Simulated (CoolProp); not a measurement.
The fluid at 415.82 K and 1.6 MPa (stagnation) flows isentropically through a choked orifice. The same conditions are run with several fluids, on thermodynamics alone (safety and materials aside).

Model: reference Helmholtz-energy equation of state of each fluid (vinyl chloride: Thol 2022; ethylene: Smukala 2000; R142b: Lemmon 2006; R1234ze(Z): Akasaka 2019; dimethyl ether: Wu 2011), in CoolProp.

**Question.** Rank vinyl chloride, ethylene, R142b, R1234ze(Z), dimethyl ether by throat to inlet pressure ratio, highest first.

**Answer.** R1234ze(Z) (0.612), R142b (0.601), dimethyl ether (0.590), vinyl chloride (0.583), ethylene (0.566)

| fluid | mass flux (kg/(m² s)) | throat temperature (K) |
|---|---|---|
| vinyl chloride | 4520 | 384.5 |
| ethylene | 2980 | 378.7 |
| R142b | 5670 | 394.9 |
| R1234ze(Z) | 6140 | 396.2 |
| dimethyl ether | 3820 | 391.0 |
